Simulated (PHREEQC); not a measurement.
PHREEQC input (ion-association model, phreeqc.dat):

```
SOLUTION 1
  temp 25
  units mmol/kgw
  pH 7 charge
END
USE solution 1
INCREMENTAL_REACTIONS true
KINETICS 1
  Quartz
    -formula SiO2
    -m0 0.015
    -parms 0.36 1
  -steps 6.25e+06 6.25e+06 6.25e+06 6.25e+06 6.25e+06 6.25e+06 6.25e+06 6.25e+06 6.25e+06 6.25e+06 6.25e+06 6.25e+06 6.25e+06 6.25e+06 6.25e+06 6.25e+06
  -cvode true
EQUILIBRIUM_PHASES 1
  O2(g) -0.68 10
SELECTED_OUTPUT 1
  -reset false
  -pH true
  -pe true
  -ionic_strength true
  -water true
  -kinetic_reactants Quartz
  -totals Si
  -molalities H+ H4SiO4 OH- O2 H3SiO4- H2SiO4-2
  -saturation_indices Quartz SiO2(a)
PRINT
  -reset false
END
```

Selected output (columns that matter, 16 of 16 rows; time (s) added in front):

```
time (s)	pH	mu	Si	m_H+	m_H4SiO4	si_Quartz	si_SiO2(a)	dk_Quartz
6.25e+06	6.9974	1.0064e-07	6.8581e-10	1.0064e-07	6.8481e-10	-5.184	-6.4526	-6.8581e-10
1.25e+07	6.9974	1.0064e-07	1.3716e-09	1.0064e-07	1.3696e-09	-4.883	-6.1516	-6.8581e-10
1.875e+07	6.9974	1.0064e-07	2.0574e-09	1.0064e-07	2.0544e-09	-4.7069	-5.9755	-6.858e-10
2.5e+07	6.9974	1.0064e-07	2.7432e-09	1.0065e-07	2.7392e-09	-4.582	-5.8506	-6.858e-10
3.125e+07	6.9974	1.0065e-07	3.429e-09	1.0065e-07	3.424e-09	-4.4851	-5.7537	-6.858e-10
3.75e+07	6.9974	1.0065e-07	4.1148e-09	1.0065e-07	4.1088e-09	-4.4059	-5.6745	-6.8579e-10
4.375e+07	6.9974	1.0065e-07	4.8006e-09	1.0065e-07	4.7936e-09	-4.3389	-5.6076	-6.8579e-10
5e+07	6.9974	1.0065e-07	5.4864e-09	1.0065e-07	5.4783e-09	-4.2809	-5.5496	-6.8578e-10
5.625e+07	6.9974	1.0065e-07	6.1722e-09	1.0065e-07	6.1631e-09	-4.2298	-5.4984	-6.8578e-10
6.25e+07	6.9974	1.0065e-07	6.8579e-09	1.0065e-07	6.8479e-09	-4.184	-5.4527	-6.8577e-10
6.875e+07	6.9973	1.0065e-07	7.5437e-09	1.0065e-07	7.5327e-09	-4.1426	-5.4113	-6.8577e-10
7.5e+07	6.9973	1.0065e-07	8.2295e-09	1.0065e-07	8.2174e-09	-4.1049	-5.3735	-6.8576e-10
8.125e+07	6.9973	1.0065e-07	8.9152e-09	1.0065e-07	8.9022e-09	-4.0701	-5.3387	-6.8576e-10
8.75e+07	6.9973	1.0065e-07	9.601e-09	1.0065e-07	9.5869e-09	-4.0379	-5.3065	-6.8575e-10
9.375e+07	6.9973	1.0065e-07	1.0287e-08	1.0065e-07	1.0272e-08	-4.0079	-5.2766	-6.8575e-10
1e+08	6.9973	1.0065e-07	1.0972e-08	1.0065e-07	1.0956e-08	-3.9799	-5.2485	-6.8575e-10
```

Species that the database lacks are ignored.
